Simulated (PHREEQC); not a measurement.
Part of a PHREEQC output (Pitzer model, pitzer.dat) (species under 1e-09 mol/kgw left out):

```
Initial solution 1.

-----------------------------Solution composition------------------------------

	Elements           Molality       Moles

	C(4)              5.400e-05   5.400e-05
	Cl                1.020e-01   1.020e-01
	K                 4.400e-02   4.400e-02
	Mg                2.900e-02   2.900e-02

----------------------------Description of solution----------------------------

                                       pH  =   5.283      Charge balance
                                       pe  =   4.000
    Specific Conductance (µS/cm,  64°C)  = 22012
                        Density (g/cm³)  =   0.98539
                               Volume (L)  =   1.02096
                        Activity of water  =   0.997
                 Ionic strength (mol/kgw)  =   1.310e-01
                       Mass of water (kg)  =   1.000e+00
                 Total alkalinity (eq/kg)  =   4.360e-16
                       Total CO2 (mol/kg)  =   5.400e-05
                       Temperature (°C)  =  64.00
                  Electrical balance (eq)  =   4.098e-12
 Percent error, 100*(Cat-|An|)/(Cat+|An|)  =   0.00
                               Iterations  =  10
                         Gamma iterations  =   3
                      Osmotic coefficient  =   0.88873
                         Density of water  =   0.98109
                                  Total H  = 1.110124e+02
                                  Total O  = 5.550633e+01

----------------------------Distribution of species----------------------------

                                                    MacInnes  MacInnes
                                MacInnes       Log       Log       Log    mole V
   Species          Molality    Activity  Molality  Activity     Gamma  cm³/mol

   H+              6.800e-06   5.218e-06    -5.167    -5.283    -0.115      0.00
   OH-             3.381e-08   2.281e-08    -7.471    -7.642    -0.171     -3.46
   H2O             5.551e+01   9.972e-01     1.744    -0.001     0.000     18.36
C(4)          5.400e-05
   CO2             4.730e-05   4.797e-05    -4.325    -4.319     0.006     36.42
   HCO3-           6.696e-06   4.749e-06    -5.174    -5.323    -0.149     26.43
Cl            1.020e-01
   Cl-             1.020e-01   7.516e-02    -0.991    -1.124    -0.133     18.38
K             4.400e-02
   K+              4.400e-02   3.272e-02    -1.357    -1.485    -0.129     10.11
Mg            2.900e-02
   Mg+2            2.900e-02   9.638e-03    -1.538    -2.016    -0.478    -22.29
   MgOH+           6.752e-08   5.802e-08    -7.171    -7.236    -0.066     (0)

------------------------------Saturation indices-------------------------------

  Phase               SI** log IAP   log K(337 K,   1 atm)

  Bischofite       -8.38     -4.27    4.11  MgCl2:6H2O
  Brucite          -6.83    -17.30  -10.47  Mg(OH)2
  Carnallite      -11.29     -6.88    4.41  KMgCl3:6H2O
  CO2(g)           -2.51     -4.32   -1.81  CO2
  H2O(g)           -0.63     -0.00    0.63  H2O
  Kalicinite       -7.01    -16.95   -9.94  KHCO3
  Magnesite        -4.24    -12.20   -7.96  MgCO3
  MgCl2_2H2O      -15.95     -4.27   11.68  MgCl2:2H2O
  MgCl2_4H2O      -10.46     -4.27    6.19  MgCl2:4H2O
  Sylvite          -3.81     -2.61    1.20  KCl

**For a gas, SI = log10(fugacity). Fugacity = pressure * phi / 1 atm.
  For ideal gases, phi = 1.
```

Task: What share of the C does its main species hold, and what mean charge does dissolved C carry?

Result: CO2 holds 88 % of the C; over all its species the charge per C is -0.12.

Precipitation was switched off in this run. Constants without temperature data keep their 25 °C values here. Rows of some solids may be left out of the saturation table. The pe isn't typed and stays at its default of 4, so the indices of metals, sulfur and redox gases mean little. Solids whose constants lack an enthalpy keep their 25 °C log K in the table.
